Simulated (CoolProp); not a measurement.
The fluid at 293.15 K and 0.109 MPa expands adiabatically to 0.0186 MPa with isentropic efficiency 1. The same conditions are run with several fluids, on thermodynamics alone (safety and materials aside).

The numbers come from the reference Helmholtz-energy equation of state of each fluid (1-butene: Lemmon 2005; R115: Lemmon 2016; c-C4F8 (RC318): Platzer 1990; R134a: Tillner-Roth 1994; R125: Lemmon 2005) in CoolProp. The equations of Platzer and Polt are older, rougher fits.

Problem. Rank 1-butene, R115, c-C4F8 (RC318), R134a, R125 by work (kJ/kg), highest first.

Solution. 1-butene (68.6), R134a (38.0), R125 (32.7), R115 (25.7), c-C4F8 (RC318) (20.1)

```json
[
 {"fluid": "1-butene", "final temperature (K)": "241.7", "final density (kg/m³)": "0.525"},
 {"fluid": "R115", "final temperature (K)": "254.1", "final density (kg/m³)": "1.37"},
 {"fluid": "c-C4F8 (RC318)", "final temperature (K)": "264.9", "final density (kg/m³)": "1.70"},
 {"fluid": "R134a", "final temperature (K)": "242.5", "final density (kg/m³)": "0.949"},
 {"fluid": "R125", "final temperature (K)": "247.8", "final density (kg/m³)": "1.09"}
]
```
